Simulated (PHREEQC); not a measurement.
PHREEQC input (ion-association model, wateq4f.dat):

```
SOLUTION 1
  temp 25
  units mmol/kgw
  pH 7 charge
  S(6) 31.7
  Cu(2) 8.6
  Cl 3.8
END
```

Output:

```
Initial solution 1.

-----------------------------Solution composition------------------------------

	Elements           Molality       Moles

	Cl                3.800e-03   3.800e-03
	Cu(2)             8.600e-03   8.600e-03
	S(6)              3.170e-02   3.170e-02

----------------------------Description of solution----------------------------

                                       pH  =   1.556      Charge balance
                                       pe  =   4.000
                        Activity of water  =   0.999
                 Ionic strength (mol/kgw)  =   6.222e-02
                       Mass of water (kg)  =   1.000e+00
                 Total alkalinity (eq/kg)  =  -5.000e-02
                       Temperature (°C)  =  25.00
                  Electrical balance (eq)  =   2.914e-16
 Percent error, 100*(Cat-|An|)/(Cat+|An|)  =   0.00
                               Iterations  =   9
                                  Total H  = 1.110624e+02
                                  Total O  = 5.563302e+01

----------------------------Distribution of species----------------------------

                                               Log       Log       Log    mole V
   Species          Molality    Activity  Molality  Activity     Gamma  cm³/mol

   H+              3.287e-02   2.777e-02    -1.483    -1.556    -0.073      0.00
   OH-             4.521e-13   3.600e-13   -12.345   -12.444    -0.099     (0)
   H2O             5.551e+01   9.987e-01     1.744    -0.001     0.000     18.07
Cl            3.800e-03
   Cl-             3.773e-03   3.011e-03    -2.423    -2.521    -0.098     (0)
   CuCl+           2.687e-05   2.155e-05    -4.571    -4.667    -0.096     (0)
   CuCl2           3.435e-08   3.485e-08    -7.464    -7.458     0.006     (0)
   CuCl3-          4.643e-13   3.723e-13   -12.333   -12.429    -0.096     (0)
   CuCl4-2         1.290e-17   5.620e-18   -16.889   -17.250    -0.361     (0)
Cu(2)         8.600e-03
   Cu+2            5.832e-03   2.659e-03    -2.234    -2.575    -0.341     (0)
   CuSO4           2.741e-03   2.781e-03    -2.562    -2.556     0.006     (0)
   CuCl+           2.687e-05   2.155e-05    -4.571    -4.667    -0.096     (0)
   CuCl2           3.435e-08   3.485e-08    -7.464    -7.458     0.006     (0)
   CuOH+           1.192e-09   9.562e-10    -8.924    -9.019    -0.096     (0)
   Cu2(OH)2+2      9.362e-13   4.001e-13   -12.029   -12.398    -0.369     (0)
   CuCl3-          4.643e-13   3.723e-13   -12.333   -12.429    -0.096     (0)
   Cu(OH)2         7.083e-14   7.185e-14   -13.150   -13.144     0.006     (0)
   CuCl4-2         1.290e-17   5.620e-18   -16.889   -17.250    -0.361     (0)
   Cu(OH)3-        1.926e-25   1.557e-25   -24.715   -24.808    -0.092     (0)
   Cu(OH)4-2       2.614e-36   1.117e-36   -35.583   -35.952    -0.369     (0)
H(0)          1.076e-14
   H2              5.382e-15   5.459e-15   -14.269   -14.263     0.006     (0)
O(0)          0.000e+00
   O2              0.000e+00   0.000e+00   -63.862   -63.855     0.006     (0)
S(6)          3.170e-02
   HSO4-           1.713e-02   1.383e-02    -1.766    -1.859    -0.093     (0)
   SO4-2           1.183e-02   5.122e-03    -1.927    -2.291    -0.363     (0)
   CuSO4           2.741e-03   2.781e-03    -2.562    -2.556     0.006     (0)

------------------------------Saturation indices-------------------------------

  Phase               SI** log IAP   log K(298 K,   1 atm)

  Antlerite       -12.08     -3.79    8.29  Cu3(OH)4SO4
  Atacamite       -10.34     -3.00    7.34  Cu2(OH)3Cl
  Brochantite     -18.60     -3.26   15.34  Cu4(OH)6SO4
  Chalcanthite     -2.23     -4.87   -2.64  CuSO4:5H2O
  Cu(OH)2          -8.10      0.54    8.64  Cu(OH)2
  CuOCuSO4        -15.86     -4.33   11.53  CuO:CuSO4
  CuSO4            -7.88     -4.87    3.01  CuSO4
  H2(g)           -11.11    -14.26   -3.15  H2
  H2O(g)           -1.51     -0.00    1.51  H2O
  Langite         -20.05     -3.26   16.79  Cu4(OH)6SO4:H2O
  Melanothallite  -11.35     -7.62    3.73  CuCl2
  O2(g)           -60.96    -63.86   -2.89  O2
  Tenorite         -7.08      0.54    7.62  CuO

**For a gas, SI = log10(fugacity). Fugacity = pressure * phi / 1 atm.
  For ideal gases, phi = 1.
```

No solid was allowed to form. Rows of some solids may be left out of the saturation table. The pe isn't typed and stays at its default of 4, so the indices of metals, sulfur and redox gases mean little.
